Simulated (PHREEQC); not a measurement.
Part of a PHREEQC output (ion-association model, wateq4f.dat) (species under 1e-09 mol/kgw left out):

```
Initial solution 1.

-----------------------------Solution composition------------------------------

	Elements           Molality       Moles

	F                 5.186e-02   5.186e-02
	N(-3)             8.600e-04   8.600e-04
	P                 5.200e-02   5.200e-02

----------------------------Description of solution----------------------------

                                       pH  =   1.822      Charge balance
                                       pe  =   4.000
                        Activity of water  =   0.998
                 Ionic strength (mol/kgw)  =   1.776e-02
                       Mass of water (kg)  =   1.000e+00
                 Total alkalinity (eq/kg)  =  -1.030e-01
                       Temperature (°C)  =  40.00
                  Electrical balance (eq)  =  -3.287e-14
 Percent error, 100*(Cat-|An|)/(Cat+|An|)  =  -0.00
                               Iterations  =   9
                                  Total H  = 1.112229e+02
                                  Total O  = 5.571422e+01

----------------------------Distribution of species----------------------------

                                               Log       Log       Log    mole V
   Species          Molality    Activity  Molality  Activity     Gamma  cm³/mol

   H+              1.690e-02   1.507e-02    -1.772    -1.822    -0.050      0.00
   H2O             5.551e+01   9.980e-01     1.744    -0.001     0.000     18.16
F             5.186e-02
   HF              4.379e-02   4.397e-02    -1.359    -1.357     0.002     (0)
   H2F2            2.877e-03   2.889e-03    -2.541    -2.539     0.002     (0)
   F-              1.694e-03   1.474e-03    -2.771    -2.832    -0.061     (0)
   HF2-            3.126e-04   2.719e-04    -3.505    -3.566    -0.061     (0)
N(-3)         8.600e-04
   NH4+            8.600e-04   7.510e-04    -3.066    -3.124    -0.059     (0)
P             5.200e-02
   H3PO4           3.624e-02   3.639e-02    -1.441    -1.439     0.002     (0)
   H2PO4-          1.576e-02   1.384e-02    -1.803    -1.859    -0.056     (0)
   HPO4-2          1.047e-07   6.178e-08    -6.980    -7.209    -0.229     (0)

------------------------------Saturation indices-------------------------------

  Phase               SI** log IAP   log K(313 K,   1 atm)

  H2(g)           -11.64    -14.86   -3.21  H2
  H2O(g)           -1.14     -0.00    1.14  H2O
  NH3(g)          -11.59    -10.11    1.48  NH3
  O2(g)           -55.08    -58.06   -2.98  O2

**For a gas, SI = log10(fugacity). Fugacity = pressure * phi / 1 atm.
  For ideal gases, phi = 1.
```

Question: What share of the F does its main species hold, and what mean charge does dissolved F carry?

Answer: HF holds 84 % of the F; over all its species the charge per F is -0.04.

No solid was allowed to form. wateq4f.dat counts part of the HF as a dimer, H2F2, which phreeqc.dat doesn't know; its constant is uncertain. H3PO4, which wateq4f.dat lacks, is added to it with the constant of phreeqc.dat. Away from 25 °C the constants follow the database's enthalpies or fits; those with neither stay at their 25 °C values. Rows of some solids may be left out of the saturation table. The pe isn't typed and stays at its default of 4, so the indices of metals, sulfur and redox gases mean little. Solids whose constants lack an enthalpy keep their 25 °C log K in the table.
